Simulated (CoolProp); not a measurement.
The fluid at 245.54 K and 0.327 MPa expands adiabatically to 0.0777 MPa with isentropic efficiency 0.9. The same conditions are run with several fluids, on thermodynamics alone (safety and materials aside).

Values from CoolProp's reference Helmholtz-energy equation of state of each fluid (CHF3 (R23): Penoncello 2003; methane: Setzmann 1991; fluorine: de Reuck 1990; normal hydrogen: Leachman 2009; CF4 (R14): Platzer 1990). The equations of Platzer and Polt are older, rougher fits.

```
fluid            work (kJ/kg)  final temperature (K)  final density (kg/m³)
---------------  ------------  ---------------------  ---------------------
CHF3 (R23)               31.5                  190.7                   3.55
methane                   137                  179.0                  0.844
fluorine                 57.1                  172.3                   2.07
normal hydrogen          1060                  167.2                  0.113
CF4 (R14)                26.2                  197.6                   4.21
```
